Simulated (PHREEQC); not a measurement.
Brackish or sea water (model solution)

A made-up water analysis in mmol/kgw, 25 °C, pH 6.37, pe 10.3: Na 81.3; K 0.0592; Ca 6.31; Mg 7.89; Cl 93.2; S(6) 5.13; Alkalinity (meq/kgw) 1.32e-07; Ba 0.02.

Valence states are taken as typed.

Equilibrium calculation in PHREEQC: ion-association model, phreeqc.dat.

No solid was allowed to form.

**Question.** Estimate the specific conductance, charge-balance error.

**Answer.** specific conductance 10500 µS/cm; charge-balance error 3.1 %.

**Question.** In which forms is Ba present?

**Answer.** Ba+2 83 %, BaSO4 17 % of the Ba.

Saturation is exceeded, for instance for Barite; the values hold only as long as no solid forms.
